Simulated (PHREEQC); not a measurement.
0.01 g of hydrous ferric oxide (600 m²/g; 0.2 weak and 0.005 strong sites per Fe, Dzombak-Morel constants, diffuse double layer) in 1 kg of water with 0.001 mol/kgw of an inert sodium salt and 5.6e-08 mol/kgw Na2SO4 and 1.7e-05 mol/kgw CdCl2, at 25 °C; the pH is set by adding NaOH or the inert anion's acid. O2 is buffered at 0.21 atm. The system is closed to CO2. Nothing may precipitate in this run.

Model: ion-association model, wateq4f.dat, run in PHREEQC.

**Question.** Predict S sorbed (%), Cd sorbed (%), surface charge σ (C/m²) at pH = 4.5, 7.5, 9.5.

**Answer.** 
```
pH   S sorbed (%)  Cd sorbed (%)  surface charge σ (C/m²)
---  ------------  -------------  -----------------------
4.5          99.6            0.0                    0.079
7.5           0.3           11.5                    0.004
9.5           0.0           64.0                    0.001
```

Along this series the solution becomes supersaturated in solids that the run did not let form, among them Cd(OH)2. Complexes and solids missing from the database can't appear.
